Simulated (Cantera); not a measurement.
Thermodynamics of silicon oxide and oxynitride deposition, feed SiH2Cl2 + NO

Input: 1 mol SiH2Cl2, 6.2 mol NO.

These are equilibrium values from Cantera (NASA tables, ideal gas, pure condensed phases), not measurements of a reactor. Candidate condensed phases: H2O, NH4Cl, Si, SiO2, Si2N2O, Si3N4; 47 gas species. The tables' values for SiCl3 are old estimates. The tables hold silica as quartz up to 1696 K and as liquid above; real silica turns to tridymite and cristobalite and melts near 1996 K. The numbers say what is thermodynamically allowed, not how fast it happens.

Stable condensed phases:

```
T in K \ P in Pa
              5     26    140    710   3700  19000 100000
   2173       A      A      B      B      B      B      B
   2098       A      B      B      B      B      B      B
   2023       A      B      B      B      B      B      B
   1948       B      B      B      B      B      B      B
   1873       B      B      B      B      B      B      B
   1798       B      B      B      B      B      B      B
   1723       B      B      B      B      B      B      B
   1648       B      B      B      B      B      B      B
   1573       B      B      B      B      B      B      B
   1498       B      B      B      B      B      B      B
```

A: gas only; B: SiO2.
